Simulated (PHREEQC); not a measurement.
Model water analysis in mg/L, 25 °C, pH 6.23, pe 0.5: Na 0.181; K 0.018; Ca 0.0343; Mg 0.236; Cl 0.551; S(6) as SO4 0.34; Alkalinity as HCO3 0.406; Mn(2) 0.000788; Sr 0.00712; Fe(2) 0.0455; Li 0.00489.

Valence states are taken as typed.

All values are PHREEQC results (ion-association model, phreeqc.dat), not measurements.

Each row changes one thing in this solution. This is a speciation only: nothing precipitates in the calculation.

```tsv
case	CO2 (mol/kgw)	HCO3- (mol/kgw)	MgSO4 (mol/kgw)	MgHCO3+ (mol/kgw)	CO3-2 (mol/kgw)	FeHCO3+ (mol/kgw)	SI of Siderite (FeCO3)	SI of Celestite (SrSO4)
as made	9.49e-6	7.23e-6	7.54e-9	7.95e-10	5.89e-10	5.70e-10	-4.46	-5.91
pH from 6.23 to 5.5 at the same alkalinity	6.94e-5	[?]	7.52e-9	1.08e-9	1.50e-10	7.75e-10	-5.05	-5.91
pH from 6.23 to 5.93 at the same alkalinity	2.05e-5	7.83e-6	7.53e-9	8.60e-10	3.20e-10	6.17e-10	-4.72	-5.91
all concentrations times 2 at the same typed pH	1.82e-5	1.39e-5	2.93e-8	3.01e-9	[?]	2.16e-9	-3.88	-5.32
Ca from 0.0343 to 0.103 mg/L	9.49e-6	7.23e-6	7.52e-9	7.94e-10	5.90e-10	5.69e-10	-4.46	-5.91
Cl from 0.551 to 1.65 mg/L	9.48e-6	7.23e-6	[?]	7.91e-10	5.91e-10	5.67e-10	-4.46	-5.92
```

Q: Fill in the missing entries.

A: 
- pH from 6.23 to 5.5 at the same alkalinity, HCO3- (mol/kgw): 9.84e-6
- all concentrations times 2 at the same typed pH, CO3-2 (mol/kgw): 1.14e-9
- Cl from 0.551 to 1.65 mg/L, MgSO4 (mol/kgw): 7.46e-9

Species that the database lacks are ignored.
